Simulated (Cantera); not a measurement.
Cantera with NASA thermochemical tables; ideal gases at 1 bar, condensed phases pure. Values are per mole of reaction as written; species without (g) are pure solids or liquids, kept so even where they would boil at 1 bar.

K2SO4 + 2 OH(g) = SO3(g) + O(g) + 2 KOH

```
T (K)  ΔH° (kJ)  ΔS° (J/K)  ΔG° (kJ)  log10 K  condensed phases
-----  --------  ---------  --------  -------  ----------------
300         [?]        [?]       [?]      [?]  K2SO4(s), KOH(s)
848       399.8       96.9     317.7   -19.57  K2SO4(s), KOH(l)
898       392.0       87.7     313.2   -18.22  K2SO4(s), KOH(l)
948         [?]        [?]       [?]      [?]  K2SO4(s), KOH(l)
998         [?]        [?]       [?]      [?]  K2SO4(s), KOH(l)
1048      393.2       89.0     299.9   -14.95  K2SO4(s), KOH(l)
1098      393.2       89.0     295.5   -14.06  K2SO4(s), KOH(l)
1148      393.0       88.8     291.1   -13.24  K2SO4(s), KOH(l)
```

### Question
Some entries are withheld; supply them.

### Answer

- 300, ΔH° (kJ): 363.0
- 300, ΔS° (J/K): 32.7
- 300, ΔG° (kJ): 353.2
- 300, log10 K: -61.50
- 948, ΔH° (kJ): 392.6
- 948, ΔS° (J/K): 88.3
- 948, ΔG° (kJ): 308.8
- 948, log10 K: -17.02
- 998, ΔH° (kJ): 393.0
- 998, ΔS° (J/K): 88.8
- 998, ΔG° (kJ): 304.4
- 998, log10 K: -15.93
